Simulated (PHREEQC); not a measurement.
PHREEQC input (ion-association model, wateq4f.dat):

```
SOLUTION_SPECIES
  PO4-3 + 3H+ = H3PO4  # constants of phreeqc.dat
    -log_k 21.721
    -delta_h -10.1 kJ
SOLUTION 1
  temp 44
  units mol/kgw
  pH 7 charge
  N(5) 0.0064
  Pb 0.0032
  Cl 0.0111
  Ca 0.0039
  P 3.9e-05
  Na 0.003339
END
```

Output (species under 1e-12 mol/kgw left out):

```
Initial solution 1.

-----------------------------Solution composition------------------------------

	Elements           Molality       Moles

	Ca                3.900e-03   3.900e-03
	Cl                1.110e-02   1.110e-02
	N(5)              6.400e-03   6.400e-03
	Na                3.339e-03   3.339e-03
	P                 3.900e-05   3.900e-05
	Pb                3.200e-03   3.200e-03

----------------------------Description of solution----------------------------

                                       pH  =   5.238      Charge balance
                                       pe  =   4.000
                        Activity of water  =   1.000
                 Ionic strength (mol/kgw)  =   2.280e-02
                       Mass of water (kg)  =   1.000e+00
                 Total alkalinity (eq/kg)  =   1.643e-16
                       Temperature (°C)  =  44.00
                  Electrical balance (eq)  =   3.232e-15
 Percent error, 100*(Cat-|An|)/(Cat+|An|)  =   0.00
                               Iterations  =   8
                                  Total H  = 1.110125e+02
                                  Total O  = 5.552558e+01

----------------------------Distribution of species----------------------------

                                               Log       Log       Log    mole V
   Species          Molality    Activity  Molality  Activity     Gamma  cm³/mol

   H+              6.563e-06   5.783e-06    -5.183    -5.238    -0.055      0.00
   OH-             7.462e-09   6.382e-09    -8.127    -8.195    -0.068     (0)
   H2O             5.551e+01   9.995e-01     1.744    -0.000     0.000     18.19
Ca            3.900e-03
   Ca+2            3.897e-03   2.184e-03    -2.409    -2.661    -0.251     (0)
   CaH2PO4+        2.756e-06   2.385e-06    -5.560    -5.622    -0.063     (0)
   CaHPO4          5.973e-07   6.004e-07    -6.224    -6.222     0.002     (0)
   CaPO4-          3.975e-10   3.440e-10    -9.401    -9.463    -0.063     (0)
   CaOH+           7.216e-11   6.266e-11   -10.142   -10.203    -0.061     (0)
Cl            1.110e-02
   Cl-             1.029e-02   8.812e-03    -1.987    -2.055    -0.068     (0)
   PbCl+           7.916e-04   6.805e-04    -3.101    -3.167    -0.066     (0)
   PbCl2           6.772e-06   6.808e-06    -5.169    -5.167     0.002     (0)
   PbCl3-          6.190e-08   5.321e-08    -7.208    -7.274    -0.066     (0)
   PbCl4-2         4.715e-10   2.575e-10    -9.326    -9.589    -0.263     (0)
N(5)          6.400e-03
   NO3-            6.285e-03   5.358e-03    -2.202    -2.271    -0.069     (0)
   PbNO3+          1.148e-04   9.872e-05    -3.940    -4.006    -0.066     (0)
Na            3.339e-03
   Na+             3.339e-03   2.877e-03    -2.476    -2.541    -0.065     (0)
   NaHPO4-         2.327e-09   2.014e-09    -8.633    -8.696    -0.063     (0)
P             3.900e-05
   H2PO4-          3.497e-05   3.026e-05    -4.456    -4.519    -0.063     (0)
   CaH2PO4+        2.756e-06   2.385e-06    -5.560    -5.622    -0.063     (0)
   HPO4-2          6.461e-07   3.591e-07    -6.190    -6.445    -0.255     (0)
   CaHPO4          5.973e-07   6.004e-07    -6.224    -6.222     0.002     (0)
   H3PO4           3.171e-08   3.188e-08    -7.499    -7.496     0.002     (0)
   NaHPO4-         2.327e-09   2.014e-09    -8.633    -8.696    -0.063     (0)
   CaPO4-          3.975e-10   3.440e-10    -9.401    -9.463    -0.063     (0)
Pb            3.200e-03
   Pb+2            2.281e-03   1.246e-03    -2.642    -2.905    -0.263     (0)
   PbCl+           7.916e-04   6.805e-04    -3.101    -3.167    -0.066     (0)
   PbNO3+          1.148e-04   9.872e-05    -3.940    -4.006    -0.066     (0)
   PbCl2           6.772e-06   6.808e-06    -5.169    -5.167     0.002     (0)
   PbOH+           4.884e-06   4.198e-06    -5.311    -5.377    -0.066     (0)
   Pb2OH+3         4.566e-07   1.171e-07    -6.340    -6.932    -0.591     (0)
   PbCl3-          6.190e-08   5.321e-08    -7.208    -7.274    -0.066     (0)
   PbCl4-2         4.715e-10   2.575e-10    -9.326    -9.589    -0.263     (0)
   Pb(OH)2         2.808e-10   2.823e-10    -9.552    -9.549     0.002     (0)
   Pb3(OH)4+2      6.070e-11   3.315e-11   -10.217   -10.479    -0.263     (0)

------------------------------Saturation indices-------------------------------

  Phase               SI** log IAP   log K(317 K,   1 atm)

  Clpyromorphite   27.66    -56.77  -84.43  Pb5(PO4)3Cl
  Cotunnite        -2.49     -7.01   -4.52  PbCl2
  H2(g)           -18.48    -21.70   -3.23  H2
  H2O(g)           -1.05     -0.00    1.05  H2O
  Halite           -6.22     -4.60    1.62  NaCl
  Hxypyromorphite  13.31    -49.48  -62.79  Pb5(PO4)3OH
  Hydroxyapatite   -6.68    -11.69   -5.01  Ca5(PO4)3OH
  Litharge         -4.43      7.57   12.00  PbO
  Massicot         -4.60      7.57   12.17  PbO
  Minium          -27.99     41.19   69.18  Pb3O4
  O2(g)           -40.21    -43.21   -3.00  O2
  Pb(OH)2           0.04      7.57    7.54  Pb(OH)2
  Pb2O(OH)2       -11.06     15.14   26.20  PbO:Pb(OH)2
  Pb2O3           -27.42     33.62   61.04  Pb2O3
  PbHPO4            1.80     -9.35  -11.15  PbHPO4
  PbMetal         -15.19    -10.90    4.29  Pb
  PbO:0.3H2O       -5.41      7.57   12.98  PbO:0.33H2O
  Plattnerite     -20.15     26.05   46.19  PbO2
  Portlandite     -13.62      7.81   21.44  Ca(OH)2

**For a gas, SI = log10(fugacity). Fugacity = pressure * phi / 1 atm.
  For ideal gases, phi = 1.
```

No solid was allowed to form. H3PO4, which wateq4f.dat lacks, is added to it with the constant of phreeqc.dat. Constants without temperature data keep their 25 °C values here. The database has no phosphate complexes of Pb. Rows of some solids may be left out of the saturation table. The pe isn't typed and stays at its default of 4, so the indices of metals, sulfur and redox gases mean little. Solids whose constants lack an enthalpy keep their 25 °C log K in the table.
